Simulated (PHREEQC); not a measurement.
PHREEQC input (ion-association model, wateq4f.dat):

```
SOLUTION 1
  temp 25
  units mol/kgw
  pH 7 charge
  Cl 0.01371
  Fe(3) 0.0045
  As(5) 0.053
END
```

Output (species under 1e-08 mol/kgw left out):

```
Initial solution 1.

-----------------------------Solution composition------------------------------

	Elements           Molality       Moles

	As(5)             5.300e-02   5.300e-02
	Cl                1.371e-02   1.371e-02
	Fe(3)             4.500e-03   4.500e-03

----------------------------Description of solution----------------------------

                                       pH  =   1.840      Charge balance
                                       pe  =   4.000
                        Activity of water  =   0.999
                 Ionic strength (mol/kgw)  =   3.966e-02
                       Mass of water (kg)  =   1.000e+00
                 Total alkalinity (eq/kg)  =  -6.221e-02
                       Temperature (°C)  =  25.00
                  Electrical balance (eq)  =   2.301e-11
 Percent error, 100*(Cat-|An|)/(Cat+|An|)  =   0.00
                               Iterations  =  18
                                  Total H  = 1.111734e+02
                                  Total O  = 5.571910e+01

----------------------------Distribution of species----------------------------

                                               Log       Log       Log    mole V
   Species          Molality    Activity  Molality  Activity     Gamma  cm³/mol

   H+              1.675e-02   1.446e-02    -1.776    -1.840    -0.064      0.00
   H2O             5.551e+01   9.985e-01     1.744    -0.001     0.000     18.07
As(5)         5.300e-02
   H3AsO4          3.734e-02   3.769e-02    -1.428    -1.424     0.004     (0)
   H2AsO4-         1.566e-02   1.306e-02    -1.805    -1.884    -0.079     (0)
   HAsO4-2         1.290e-07   6.250e-08    -6.890    -7.204    -0.315     (0)
Cl            1.371e-02
   Cl-             1.314e-02   1.088e-02    -1.882    -1.964    -0.082     (0)
   FeCl+2          5.418e-04   2.677e-04    -3.266    -3.572    -0.306     (0)
   FeCl2+          1.559e-05   1.301e-05    -4.807    -4.886    -0.079     (0)
   FeCl3           1.402e-08   1.414e-08    -7.853    -7.849     0.004     (0)
Fe(3)         4.500e-03
   Fe+3            3.067e-03   8.152e-04    -2.513    -3.089    -0.575     (0)
   FeOH+2          7.356e-04   3.635e-04    -3.133    -3.440    -0.306     (0)
   FeCl+2          5.418e-04   2.677e-04    -3.266    -3.572    -0.306     (0)
   Fe2(OH)2+4      6.443e-05   3.556e-06    -4.191    -5.449    -1.258     (0)
   FeCl2+          1.559e-05   1.301e-05    -4.807    -4.886    -0.079     (0)
   Fe(OH)2+        9.879e-06   8.311e-06    -5.005    -5.080    -0.075     (0)
   Fe3(OH)4+5      5.708e-07   6.175e-09    -6.243    -8.209    -1.966     (0)
   FeCl3           1.402e-08   1.414e-08    -7.853    -7.849     0.004     (0)

------------------------------Saturation indices-------------------------------

  Phase               SI** log IAP   log K(298 K,   1 atm)

  As2O5(cr)       -11.07     -2.85    8.23  As2O5
  Fe(OH)2.7Cl.3     4.33      1.29   -3.04  Fe(OH)2.7Cl0.3
  Fe(OH)3(a)       -2.46      2.43    4.89  Fe(OH)3
  Goethite          3.43      2.43   -1.00  FeOOH
  H2(g)           -11.68    -14.83   -3.15  H2
  H2O(g)           -1.51     -0.00    1.51  H2O
  Hematite          8.87      4.86   -4.01  Fe2O3
  Maghemite        -1.53      4.86    6.39  Fe2O3
  O2(g)           -59.83    -62.72   -2.89  O2
  Scorodite         0.14    -20.10  -20.25  FeAsO4:2H2O

**For a gas, SI = log10(fugacity). Fugacity = pressure * phi / 1 atm.
  For ideal gases, phi = 1.
```

No solid was allowed to form. The solution is supersaturated, for example in Scorodite, Hematite (slow to form), so a real one may precipitate; this is no full list. The database's scorodite may be far more soluble than the real mineral, and it has no iron arsenate complexes; the constant wasn't checked at its source. Rows of some solids may be left out of the saturation table. The pe isn't typed and stays at its default of 4, so the indices of metals, sulfur and redox gases mean little.
